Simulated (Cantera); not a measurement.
**Thermodynamics of silicon carbide growth, feed CH₃SiCl₃ + H₂**

A closed system holds: 1 mol CH₃SiCl₃, a varied amount of H₂, equilibrated at 1200 Pa.

Cantera equilibrium calculation (NASA polynomials, part measured and part estimated; ideal gas, pure solids and liquids). Candidate condensed phases: C, C₆H₆, C₇H₈, C₈H₁₈, Si, SiC; 109 gas species. The feed counts by its element totals alone. The tables' values for SiCl₃ are old estimates. Rates play no part.

### Question
Map the stable condensed phases over T = 1900, 1925, 1950, 1975, 2000, 2025, 2050, 2075, 2100, 2125, 2150, 2175, 2200 K and n(H₂) in mol = 74, 86, 100, 120, 140, 160, 180, 210, 250, 290, 330, 380.

### Answer
```
T in K \ n(H₂) in mol
          74  86 100 120 140 160 180 210 250 290 330 380
   2200    A   A   A   A   A   A   A   B   B   B   B   B
   2175    A   A   A   A   A   A   A   A   A   B   B   B
   2150    A   A   A   A   A   A   A   A   A   A   A   B
   2125    A   A   A   A   A   A   A   A   A   A   A   A
   2100    A   A   A   A   A   A   A   A   A   A   A   A
   2075    A   A   A   A   A   A   A   A   A   A   A   A
   2050    A   A   A   A   A   A   A   A   A   A   A   A
   2025    A   A   A   A   A   A   A   A   A   A   A   A
   2000    A   A   A   A   A   A   A   A   A   A   A   A
   1975    A   A   A   A   A   A   A   A   A   A   A   A
   1950    A   A   A   A   A   A   A   A   A   A   A   A
   1925    A   A   A   A   A   A   A   A   A   A   A   A
   1900    A   A   A   A   A   A   A   A   A   A   A   A
```
A: SiC; B: gas only.
